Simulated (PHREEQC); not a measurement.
**Brackish or sea water: an equilibrium model**

Synthetic water in mg/L, 20 °C, pH 6.49, pe -0.4:

```
constituent         mg/L
------------------  ----
Na                  1920
K                    324
Ca                   583
Mg                  57.3
Cl                  4160
S(6) as SO4          188
Alkalinity as HCO3   335
Zn                  23.6
Fe(2)               18.9
Li                    20
Ba                  2.75
```

Valence states are taken as typed.

All values are PHREEQC results (ion-association model, phreeqc.dat), not measurements.

- ionic strength = 0.146 mol/kgw
- specific conductance = 11500 µS/cm
- density = 1.004 g/cm³
- charge-balance error = 1.3 %

| species | molality | activity | log γ |
|---|---|---|---|
| Cl- | 0.118 | 0.0876 | -0.130 |
| Na+ | 0.0838 | 0.0642 | -0.116 |
| Ca+2 | 0.0140 | 0.00496 | -0.451 |
| K+ | 0.00833 | 0.00614 | -0.132 |
| HCO3- | 0.00493 | 0.00378 | -0.115 |
| Li+ | 0.00290 | 0.00225 | -0.110 |
| CO2 | 0.00286 | 0.00296 | 0.015 |
| Mg+2 | 0.00225 | 0.000840 | -0.428 |
| SO4-2 | 0.00132 | 0.000436 | -0.481 |
| CaSO4 | 0.000358 | 0.000370 | 0.015 |

Precipitation was switched off in this run. Examples of supersaturated solids here: Barite, Siderite. Others may be too. Species that the database lacks are ignored. The database's zinc carbonate complexes are estimates, stronger than later reviews accept.
